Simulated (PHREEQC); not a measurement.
A solution holds 0.0051 mol H2SO4, 0.0045 mol CuSO4 and 0.0011 mol MgSO4 per kg of water, at 25 °C. Closed to the air; pH follows from the charge balance.

The numbers come from PHREEQC with the ion-association model, wateq4f.dat.

Question: Give the saturation index SI = log(IAP/K) of Epsomite (MgSO4:7H2O), Chalcanthite (CuSO4:5H2O), before anything precipitates. Which could form?

Answer: Epsomite -3.69; Chalcanthite -2.56. All of them are undersaturated. (pH 2.18.)

A positive SI says that a solid can form, not how fast.
